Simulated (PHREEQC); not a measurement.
0.12 mol of Quartz (SiO2) reacts with 1 kg of water at 10 °C by the database's rate law, with 18 m² per mol, salt factor 1. O2 is buffered at 0.21 atm. CO2 is held at log p = -2.5 (atm). No other solid was allowed to form.

All values are PHREEQC results (ion-association model, phreeqc.dat), not measurements.

Q: Predict SI of Quartz at time (s) = 40000, 4000000.

A: 
```tsv
time (s)	SI of Quartz
40000	-5.38
4000000	-3.38
```

Complexes and solids missing from the database can't appear. Away from 25 °C the constants follow the database's enthalpies or fits; those with neither stay at their 25 °C values.
